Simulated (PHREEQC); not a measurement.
Solution (87 °C): 0.61 mol HCl and 0.093 mol MgSO4 per kg of water. Closed to the air; pH follows from the charge balance.

Model: Pitzer model, pitzer.dat, run in PHREEQC.

Task: Give the saturation index SI = log(IAP/K) of Hexahydrite (MgSO4:6H2O), Kieserite (MgSO4:H2O), Epsomite (MgSO4:7H2O), before anything precipitates. Which could form?

Result: Hexahydrite -3.62; Kieserite -3.62; Epsomite -3.82. All of them are undersaturated. (pH 0.38.)

Constants without temperature data keep their 25 °C values here.

A positive SI says that a solid can form, not how fast.
